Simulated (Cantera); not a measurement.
A freely propagating, adiabatic, planar premixed flame of C2H6 : O2 : N2 = 1 : 5.15 : 19.4 (molar parts), unburnt at 475 K and 75.0 Torr; mixture-averaged transport, grid criteria slope 0.08 and curve 0.16, no radiation.

Computed with Cantera and GRI-Mech 3.0 (53 species, 325 reactions). Burning velocities carry a grid error of a few per cent, more on coarse grids.

x: mole fraction of selected species; z is measured from the peak of heat release.

```
z (mm)  T (K)  u (m/s)   x C2H6    x O2      x CO     x H2O    x C2H4     x CO2
------  -----  -------  -------  ------  --------  --------  --------  --------
-9.15     475    0.880   0.0391   0.201   2.28e-6   2.09e-5   1.18e-7   1.18e-7
-6.10     477    0.884   0.0391   0.201   4.08e-5  0.000276   3.19e-6   3.36e-6
-4.57     481    0.894   0.0390   0.201  0.000168  0.000984   1.59e-5   1.71e-5
-3.05     522    0.973   0.0382   0.197   0.00136   0.00583  0.000189  0.000223
-1.52     ___     1.54      ___     ___       ___       ___       ___       ___
-0.762   1145     2.20   0.0149   0.142    0.0261    0.0609   0.00296   0.00904
0        1474     2.87  0.00170   0.106    0.0417    0.0880   0.00167    0.0192
0.762    1591     3.10  1.55e-5  0.0852    0.0407    0.0994  0.000128    0.0306
1.52     1615     3.15  4.25e-8  0.0770    0.0328     0.102   3.36e-6    0.0401
3.05     1642     3.18    <1e-8  0.0712       ___     0.101     <1e-8       ___
6.10     1678     3.24    <1e-8  0.0680    0.0144    0.0998     <1e-8    0.0604
12.2     1724     3.32    <1e-8  0.0665    0.0116     0.101     <1e-8    0.0636
24.4     1783     3.42    <1e-8  0.0655   0.00980     0.104     <1e-8    0.0657
```

**Question.** What belongs in the gaps?

**Answer.** 
- -1.52, T (K): 812
- -1.52, x C2H6: 0.0293
- -1.52, x O2: 0.172
- -1.52, x CO: 0.0116
- -1.52, x H2O: 0.0331
- -1.52, x C2H4: 0.00183
- -1.52, x CO2: 0.00323
- 3.05, x CO: 0.0221
- 3.05, x CO2: 0.0520
